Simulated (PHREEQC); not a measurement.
Part of a PHREEQC output (ion-association model, phreeqc.dat) (species under 1e-09 mol/kgw left out):

```
Initial solution 1.

-----------------------------Solution composition------------------------------

	Elements           Molality       Moles

	C(4)              7.500e-05   7.500e-05
	S(6)              4.600e-03   4.600e-03

----------------------------Description of solution----------------------------

                                       pH  =   2.156      Charge balance
                                       pe  =   4.000
    Specific Conductance (µS/cm,  25°C)  = 2990
                        Density (g/cm³)  =   0.99739
                               Volume (L)  =   1.00308
                        Activity of water  =   1.000
                 Ionic strength (mol/kgw)  =   1.074e-02
                       Mass of water (kg)  =   1.000e+00
                 Total alkalinity (eq/kg)  =  -9.200e-03
                       Total CO2 (mol/kg)  =   7.500e-05
                       Temperature (°C)  =  25.00
                  Electrical balance (eq)  =   6.072e-18
 Percent error, 100*(Cat-|An|)/(Cat+|An|)  =   0.00
                               Iterations  =   9
                                  Total H  = 1.110216e+02
                                  Total O  = 5.552477e+01

----------------------------Distribution of species----------------------------

                                               Log       Log       Log    mole V
   Species          Molality    Activity  Molality  Activity     Gamma  cm³/mol

   H+              7.671e-03   6.988e-03    -2.115    -2.156    -0.040      0.00
   H2O             5.551e+01   9.998e-01     1.744    -0.000     0.000     18.07
C(4)          7.500e-05
   CO2             7.499e-05   7.518e-05    -4.125    -4.124     0.001     34.43
   HCO3-           5.302e-09   4.784e-09    -8.276    -8.320    -0.045     24.77
S(6)          4.600e-03
   SO4-2           3.071e-03   2.024e-03    -2.513    -2.694    -0.181     14.78
   HSO4-           1.529e-03   1.375e-03    -2.815    -2.862    -0.046     40.34

------------------------------Saturation indices-------------------------------

  Phase               SI** log IAP   log K(298 K,   1 atm)

  CO2(g)           -2.66     -4.12   -1.47  CO2
  H2(g)           -12.36    -15.46   -3.10  H2
  H2O(g)           -1.50     -0.00    1.50  H2O
  O2(g)           -58.57    -61.46   -2.89  O2

**For a gas, SI = log10(fugacity). Fugacity = pressure * phi / 1 atm.
  For ideal gases, phi = 1.
```

Task: What share of the S does its main species hold, and what mean charge does dissolved S carry?

Result: SO4-2 holds 67 % of the S; over all its species the charge per S is -1.67.

This is a speciation only: nothing precipitates in the calculation. Species that the database lacks are ignored. Rows of some solids may be left out of the saturation table. The pe isn't typed and stays at its default of 4, so the indices of metals, sulfur and redox gases mean little.
